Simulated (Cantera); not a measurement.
## Dilute partial oxidation

An isothermal, constant-pressure homogeneous reactor starts with 6.44 % C₂H₄, 0.289 % O₂, 93.3 % N₂, at 975 K and 4.93 atm.

Detailed kinetics in Cantera: GRI-Mech 3.0 (53 species, 325 reactions). GRI-Mech 3.0 was tuned for natural gas; its chemistry of ethylene as a main component is partial and can be far from experiment. GRI-Mech 3.0 stops at C3 and has no aromatics, soot or wall deposition, so with more carbon than oxygen in the feed, carbon stays in small species such as C2H2 where larger ones or solid carbon would form. Below about 1000 K GRI-Mech 3.0 lacks low-temperature oxidation paths.

```
t (s)     x C₂H₄      x O₂     x HO₂      x CO     x N₂O    x NO
--------  ------  --------  --------  --------  --------  ------
2.00e-6   0.0644   0.00289    <1e-12    <1e-12    <1e-12  <1e-12
1.00e-5   0.0644   0.00289    <1e-12    <1e-12    <1e-12  <1e-12
5.02e-5   0.0644   0.00289    <1e-12    <1e-12    <1e-12  <1e-12
0.000252  0.0644   0.00289    <1e-12    <1e-12    <1e-12  <1e-12
0.00126   0.0644   0.00289    <1e-12    <1e-12    <1e-12  <1e-12
0.00632   0.0644   0.00289    <1e-12    <1e-12    <1e-12  <1e-12
0.0317    0.0644   0.00289  4.85e-12  3.18e-12    <1e-12  <1e-12
0.159     0.0644   0.00289   4.70e-9   3.79e-9    <1e-12  <1e-12
0.796     0.0602  1.71e-10    <1e-12   0.00229  2.31e-10  <1e-12
3.99      0.0598    <1e-12    <1e-12   0.00273  2.26e-10  <1e-12
20.0      0.0584    <1e-12    <1e-12   0.00353  2.04e-10  <1e-12
```
x: mole fraction; the columns are a selection and need not sum to one.

Equilibrium at this temperature and pressure: C₂H₄ 0.0234, O₂ <1e-12, HO₂ <1e-12, CO 0.00570, N₂O <1e-12, NO <1e-12 (gas phase only).
